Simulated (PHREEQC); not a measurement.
PHREEQC input (ion-association model, phreeqc.dat):

```
SOLUTION 1
  temp 25
  units mmol/kgw
  pH 7 charge
  F 17
  S(6) 0.97
  Mn(2) 0.97
END
```

Output (species under 1e-12 mol/kgw left out):

```
Initial solution 1.

-----------------------------Solution composition------------------------------

	Elements           Molality       Moles

	F                 1.700e-02   1.700e-02
	Mn(2)             9.700e-04   9.700e-04
	S(6)              9.700e-04   9.700e-04

----------------------------Description of solution----------------------------

                                       pH  =   2.521      Charge balance
                                       pe  =   4.000
    Specific Conductance (µS/cm,  25°C)  = 1436
                        Density (g/cm³)  =   0.99736
                               Volume (L)  =   1.00313
                        Activity of water  =   1.000
                 Ionic strength (mol/kgw)  =   6.698e-03
                       Mass of water (kg)  =   1.000e+00
                 Total alkalinity (eq/kg)  =  -1.700e-02
                       Temperature (°C)  =  25.00
                  Electrical balance (eq)  =  -1.858e-12
 Percent error, 100*(Cat-|An|)/(Cat+|An|)  =  -0.00
                               Iterations  =   7
                                  Total H  = 1.110294e+02
                                  Total O  = 5.551010e+01

----------------------------Distribution of species----------------------------

                                               Log       Log       Log    mole V
   Species          Molality    Activity  Molality  Activity     Gamma  cm³/mol

   H+              3.256e-03   3.014e-03    -2.487    -2.521    -0.034      0.00
   OH-             3.665e-12   3.357e-12   -11.436   -11.474    -0.038     -4.05
   H2O             5.551e+01   9.996e-01     1.744    -0.000     0.000     18.07
F             1.700e-02
   HF              1.341e-02   1.343e-02    -1.873    -1.872     0.001     12.50
   F-              3.244e-03   2.971e-03    -2.489    -2.527    -0.038     -1.27
   HF2-            1.669e-04   1.531e-04    -3.778    -3.815    -0.038     22.11
   MnF+            1.439e-05   1.322e-05    -4.842    -4.879    -0.037     (0)
Mn(2)         9.700e-04
   Mn+2            8.954e-04   6.430e-04    -3.048    -3.192    -0.144    -20.09
   MnSO4           6.026e-05   6.035e-05    -4.220    -4.219     0.001     22.54
   MnF+            1.439e-05   1.322e-05    -4.842    -4.879    -0.037     (0)
   MnOH+           5.967e-12   5.482e-12   -11.224   -11.261    -0.037     (0)
S(6)          9.700e-04
   SO4-2           7.411e-04   5.278e-04    -3.130    -3.278    -0.147     14.70
   HSO4-           1.686e-04   1.546e-04    -3.773    -3.811    -0.038     40.32
   MnSO4           6.026e-05   6.035e-05    -4.220    -4.219     0.001     22.54

------------------------------Saturation indices-------------------------------

  Phase               SI** log IAP   log K(298 K,   1 atm)

  H2(g)           -13.09    -16.19   -3.10  H2
  H2O(g)           -1.50     -0.00    1.50  H2O
  Hausmannite     -42.44     18.59   61.03  Mn3O4
  Manganite       -16.97      8.37   25.34  MnOOH
  O2(g)           -57.10    -60.00   -2.89  O2
  Pyrochroite     -13.35      1.85   15.20  Mn(OH)2
  Pyrolusite      -26.49     14.89   41.38  MnO2:H2O

**For a gas, SI = log10(fugacity). Fugacity = pressure * phi / 1 atm.
  For ideal gases, phi = 1.
```

Precipitation was switched off in this run. Rows of some solids may be left out of the saturation table. The pe isn't typed and stays at its default of 4, so the indices of metals, sulfur and redox gases mean little.
